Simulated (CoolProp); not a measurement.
R1234ze(E) at 401.5 K and 0.25 MPa flows at 0.52 m/s in a round tube of 25 mm bore and 0.25 µm roughness, fully developed (64/Re and Nu = 3.66 if laminar; Colebrook and Gnielinski if turbulent). Each further row changes one setting.

Values from CoolProp's reference Helmholtz-energy equation of state, Thol 2016.

```tsv
case	Reynolds number	Darcy friction factor	pressure drop (Pa/m)	heat-transfer coefficient (W/(m² K))	mass flow (kg/h)
as stated	…	…	…	…	8.01
velocity 1.04 m/s	13700	0.0285	5.38	…	…
diameter 50 mm	13700	0.0285	…	17.7	…
```

Task: Fill in the missing entries.

Result: 
- as stated, Reynolds number: 6830
- as stated, Darcy friction factor: 0.0342
- as stated, pressure drop (Pa/m): 1.62
- as stated, heat-transfer coefficient (W/(m² K)): 19.9
- velocity 1.04 m/s, heat-transfer coefficient (W/(m² K)): 35.4
- velocity 1.04 m/s, mass flow (kg/h): 16.0
- diameter 50 mm, pressure drop (Pa/m): 0.672
- diameter 50 mm, mass flow (kg/h): 32.1

Viscosity comes from a separate model (Bell 2016), an estimate that may be off by 10 % or more. Thermal conductivity comes from a separate model (Perkins 2011).
